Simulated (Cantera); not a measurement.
What does this Cantera script print?

```python
import numpy as np
import cantera as ct

gas_names = """
    C CCL CCL2 CCL3 CCL4 CH CHCL CHCL3 CH2 CH2CL2 CH3 CH3CL CH4 C2 C2CL2 C2CL4 C2CL6 C2H C2HCL
    C2H2,acetylene C2H2,vinylidene C2H3,vinyl C2H4 C2H5 C2H6 C3 C3H3,propargyl C3H4,allene C3H4,propyne
    C3H4,cyclo- C3H5,allyl C3H6,propylene C3H6,cyclo- C3H7,n-propyl C3H7,i-propyl C3H8 C4 C4H2
    C4H4,1,3-cyclo- C4H6,butadiene C4H6,2-butyne C4H6,cyclo- C4H8,1-butene C4H8,cis2-buten
    C4H8,tr2-butene C4H8,isobutene C4H8,cyclo- C4H9,n-butyl C4H9,i-butyl C4H9,s-butyl C4H9,t-butyl
    C4H10,isobutane C4H10,n-butane C5 C5H6,1,3cyclo- C5H8,cyclo- C5H10,1-pentene C5H10,cyclo-
    C5H11,pentyl C5H11,t-pentyl C5H12,n-pentane C5H12,i-pentane CH3C(CH3)2CH3 C6H2 C6H5,phenyl C6H6
    C6H10,cyclo- C6H12,1-hexene C6H12,cyclo- C6H13,n-hexyl C7H7,benzyl C7H8 C7H14,1-heptene
    C7H15,n-heptyl C7H16,n-heptane C8H8,styrene C8H10,ethylbenz C8H16,1-octene C8H17,n-octyl
    C8H18,isooctane C8H18,n-octane C9H19,n-nonyl C10H8,naphthale C10H21,n-decyl C12H9,o-bipheny
    C12H10,bipheny CL CL2 H HCL H2 Si SiC SiC2 SiC4H12 SiCL SiCL2 SiCL3 SiCL4 SiH SiHCL3 SiH2 SiH2CL2
    SiH3 SiH3CL SiH4 Si2 Si2C Si3
""".split()
cond_names = """
    C(gr) C6H6(L) C7H8(L) C8H18(L),n-octa Si(cr) Si(L) SiC(b)
""".split()


def load(file, names, dense=False):
    # The tables refer to 1 bar. Condensed volumes are neglected.
    table = {s.name: s for s in ct.Species.list_from_file(file)}
    out = []
    for n in names:
        d = dict(table[n].input_data)
        d["thermo"] = dict(d["thermo"], **{"reference-pressure": 1e5})
        if dense:
            d["equation-of-state"] = {"model": "constant-volume", "density": "1e6 g/cm^3"}
        out.append(ct.Species.from_dict(d))
    return out


gas = ct.Solution(thermo="ideal-gas", species=load("nasa_gas.yaml", gas_names))
cond = {s.name: ct.Solution(thermo="fixed-stoichiometry", species=[s], name=s.name)
        for s in load("nasa_condensed.yaml", cond_names, dense=True)}
atoms = {
    'SiCl4': {'Si': 1, 'CL': 4},
    'C3H8': {'C': 3, 'H': 8},
    'H2': {'H': 2},
}
top_T = {'C(gr)': 4500, 'SiC(b)': 3050}  # K; cautious upper limits of use, not melting points


def equilibrate(T, P, feed):
    n = {}
    for name, mol in feed.items():
        for a, k in atoms[name].items():
            n[a] = n.get(a, 0.0) + k * mol
    gas.TPX = T, P, n
    mass = sum(n.values()) * gas.mean_molecular_weight
    gas.equilibrate("TP")
    valid = [c for c in cond.values() if c.min_temp <= T <= top_T.get(c.name, c.max_temp)]
    mix = ct.Mixture([(gas, mass / gas.mean_molecular_weight)] + [(c, 0.0) for c in valid])
    mix.T, mix.P = T, P
    mix.equilibrate("TP", solver="vcs", rtol=1e-11, max_steps=5000)
    return mix


results = []
feed = {'SiCl4': 1, 'C3H8': 0.22, 'H2': 48}  # mol
T = 1550  # K
P = 87000  # Pa
mix = equilibrate(T, P, feed)
results.append((T, P, feed, dict(zip(mix.species_names, mix.species_moles))))
x = sorted(zip(gas.X, gas.species_names), reverse=True)
print(f"T = {T:g} K  P = {P:g} Pa  gas = {mix.phase_moles(0):.4g} mol")
print("   x: " + "  ".join(f"{s} {v:.3e}" for v, s in x if v > 1e-05))
print("   condensed (mol): " + ("  ".join(f"{mix.phase(i).name} {mix.phase_moles(i):.4g}"
      for i in range(1, mix.n_phases) if mix.phase_moles(i) > 1e-12) or "none"))
```

Output:

```
T = 1550 K  P = 87000 Pa  gas = 50.83 mol
   x: H2 9.293e-01  HCL 6.390e-02  SiCL2 5.458e-03  SiCL3 6.159e-04  SiHCL3 3.462e-04  SiCL4 1.936e-04  SiH2CL2 1.010e-04  CH4 3.608e-05  H 3.255e-05
   condensed (mol): SiC(b) 0.6582
```

Cantera equilibrium calculation (NASA polynomials, part measured and part estimated; ideal gas, pure solids and liquids). The tables' values for SiCl3 are old estimates; treat these amounts as uncertain.
